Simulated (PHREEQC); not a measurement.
PHREEQC input (ion-association model, phreeqc.dat):

```
SOLUTION 1
  temp 25
  units mg/L
  pH 3.61
  pe 11
  Na 328
  K 891
  Ca 115
  Mg 70
  Cl 473
  S(6) 1680 as SO4
  Mn(2) 4.63
  B 0.062
  Fe(3) 10.4
  Li 3.33
END
```

Output (species under 1e-12 mol/kgw left out):

```
Initial solution 1.

-----------------------------Solution composition------------------------------

	Elements           Molality       Moles

	B                 5.756e-06   5.756e-06
	Ca                2.880e-03   2.880e-03
	Cl                1.339e-02   1.339e-02
	Fe(3)             1.869e-04   1.869e-04
	K                 2.287e-02   2.287e-02
	Li                4.816e-04   4.816e-04
	Mg                2.890e-03   2.890e-03
	Mn(2)             8.458e-05   8.458e-05
	Na                1.432e-02   1.432e-02
	S(6)              1.755e-02   1.755e-02

----------------------------Description of solution----------------------------

                                       pH  =   3.610
                                       pe  =  11.000
    Specific Conductance (µS/cm,  25°C)  = 4970
                        Density (g/cm³)  =   1.00000
                               Volume (L)  =   1.00359
                        Activity of water  =   0.999
                 Ionic strength (mol/kgw)  =   6.121e-02
                       Mass of water (kg)  =   1.000e+00
                 Total alkalinity (eq/kg)  =  -7.070e-04
                       Temperature (°C)  =  25.00
                  Electrical balance (eq)  =   1.778e-03
 Percent error, 100*(Cat-|An|)/(Cat+|An|)  =   2.04
                               Iterations  =   7
                                  Total H  = 1.110131e+02
                                  Total O  = 5.557658e+01

----------------------------Distribution of species----------------------------

                                               Log       Log       Log    mole V
   Species          Molality    Activity  Molality  Activity     Gamma  cm³/mol

   H+              2.903e-04   2.455e-04    -3.537    -3.610    -0.073      0.00
   OH-             5.164e-11   4.118e-11   -10.287   -10.385    -0.098     -3.84
   H2O             5.551e+01   9.988e-01     1.744    -0.001     0.000     18.07
B             5.756e-06
   H3BO3           5.756e-06   5.838e-06    -5.240    -5.234     0.006     39.23
   H2BO3-          1.691e-11   1.368e-11   -10.772   -10.864    -0.092     (0)
Ca            2.880e-03
   Ca+2            1.953e-03   8.748e-04    -2.709    -3.058    -0.349    -17.57
   CaSO4           9.247e-04   9.379e-04    -3.034    -3.028     0.006      7.50
   CaHSO4+         1.869e-06   1.513e-06    -5.728    -5.820    -0.092     (0)
Cl            1.339e-02
   Cl-             1.339e-02   1.072e-02    -1.873    -1.970    -0.096     18.28
   MnCl+           1.379e-06   1.121e-06    -5.861    -5.950    -0.090     -2.95
   FeCl+2          6.850e-07   2.998e-07    -6.164    -6.523    -0.359     (0)
   FeCl2+          1.765e-08   1.436e-08    -7.753    -7.843    -0.090     (0)
   MnCl2           5.174e-09   5.248e-09    -8.286    -8.280     0.006     85.89
   MnCl3-          1.905e-11   1.550e-11   -10.720   -10.810    -0.090     43.70
   FeCl3           1.518e-11   1.540e-11   -10.819   -10.813     0.006     (0)
Fe(3)         1.869e-04
   FeSO4+          7.524e-05   6.120e-05    -4.124    -4.213    -0.090     (0)
   FeOH+2          5.557e-05   2.432e-05    -4.255    -4.614    -0.359     (0)
   Fe(OH)2+        4.010e-05   3.277e-05    -4.397    -4.485    -0.088     (0)
   Fe(SO4)2-       9.972e-06   8.072e-06    -5.001    -5.093    -0.092     (0)
   Fe+3            4.192e-06   9.258e-07    -5.378    -6.034    -0.656     (0)
   FeCl+2          6.850e-07   2.998e-07    -6.164    -6.523    -0.359     (0)
   Fe2(OH)2+4      4.684e-07   1.592e-08    -6.329    -7.798    -1.469     (0)
   FeHSO4+2        9.369e-08   4.023e-08    -7.028    -7.395    -0.367     (0)
   Fe3(OH)4+5      2.148e-08   1.090e-10    -7.668    -9.963    -2.295     (0)
   FeCl2+          1.765e-08   1.436e-08    -7.753    -7.843    -0.090     (0)
   Fe(OH)3         1.694e-08   1.718e-08    -7.771    -7.765     0.006     (0)
   FeCl3           1.518e-11   1.540e-11   -10.819   -10.813     0.006     (0)
K             2.287e-02
   K+              2.196e-02   1.755e-02    -1.658    -1.756    -0.097      9.19
   KSO4-           9.098e-04   7.435e-04    -3.041    -3.129    -0.088     34.31
Li            4.816e-04
   Li+             4.691e-04   3.859e-04    -3.329    -3.414    -0.085     -1.21
   LiSO4-          1.249e-05   1.016e-05    -4.904    -4.993    -0.090     (0)
Mg            2.890e-03
   Mg+2            1.760e-03   8.107e-04    -2.755    -3.091    -0.337    -21.27
   MgSO4           1.130e-03   1.146e-03    -2.947    -2.941     0.006      5.84
   MgOH+           1.449e-11   1.198e-11   -10.839   -10.922    -0.083     (0)
Mn(2)         8.458e-05
   Mn+2            5.606e-05   2.567e-05    -4.251    -4.591    -0.339    -18.57
   MnSO4           2.713e-05   2.752e-05    -4.566    -4.560     0.006     22.54
   MnCl+           1.379e-06   1.121e-06    -5.861    -5.950    -0.090     -2.95
   MnCl2           5.174e-09   5.248e-09    -8.286    -8.280     0.006     85.89
   MnCl3-          1.905e-11   1.550e-11   -10.720   -10.810    -0.090     43.70
   MnOH+           3.301e-12   2.684e-12   -11.481   -11.571    -0.090     (0)
Na            1.432e-02
   Na+             1.390e-02   1.131e-02    -1.857    -1.947    -0.090     -1.18
   NaSO4-          4.180e-04   3.416e-04    -3.379    -3.466    -0.088     15.67
S(6)          1.755e-02
   SO4-2           1.385e-02   6.029e-03    -1.858    -2.220    -0.361     15.33
   MgSO4           1.130e-03   1.146e-03    -2.947    -2.941     0.006      5.84
   CaSO4           9.247e-04   9.379e-04    -3.034    -3.028     0.006      7.50
   KSO4-           9.098e-04   7.435e-04    -3.041    -3.129    -0.088     34.31
   NaSO4-          4.180e-04   3.416e-04    -3.379    -3.466    -0.088     15.67
   HSO4-           1.777e-04   1.439e-04    -3.750    -3.842    -0.092     40.48
   FeSO4+          7.524e-05   6.120e-05    -4.124    -4.213    -0.090     (0)
   MnSO4           2.713e-05   2.752e-05    -4.566    -4.560     0.006     22.54
   LiSO4-          1.249e-05   1.016e-05    -4.904    -4.993    -0.090     (0)
   Fe(SO4)2-       9.972e-06   8.072e-06    -5.001    -5.093    -0.092     (0)
   CaHSO4+         1.869e-06   1.513e-06    -5.728    -5.820    -0.092     (0)
   FeHSO4+2        9.369e-08   4.023e-08    -7.028    -7.395    -0.367     (0)

------------------------------Saturation indices-------------------------------

  Phase               SI** log IAP   log K(298 K,   1 atm)

  Fe(OH)3(a)       -0.10      4.79    4.89  Fe(OH)3
  Goethite          5.80      4.80   -1.00  FeOOH
  Gypsum           -0.70     -5.28   -4.58  CaSO4:2H2O
  H2(g)           -29.27    -32.37   -3.10  H2
  H2O(g)           -1.50     -0.00    1.50  H2O
  Halite           -5.49     -3.92    1.57  NaCl
  Hausmannite     -23.92     37.11   61.03  Mn3O4
  Hematite         13.60      9.59   -4.01  Fe2O3
  Jarosite-K        6.57     -2.64   -9.21  KFe3(SO4)2(OH)6
  Manganite        -8.10     17.24   25.34  MnOOH
  O2(g)           -24.75    -27.64   -2.89  O2
  Pyrochroite     -12.57      2.63   15.20  Mn(OH)2
  Pyrolusite       -9.53     31.85   41.38  MnO2:H2O
  Sylvite          -4.63     -3.73    0.90  KCl

**For a gas, SI = log10(fugacity). Fugacity = pressure * phi / 1 atm.
  For ideal gases, phi = 1.
```

Precipitation was switched off in this run. Examples of supersaturated solids here: Jarosite-K, Hematite (slow to form). Others may be too. Rows of some solids may be left out of the saturation table.
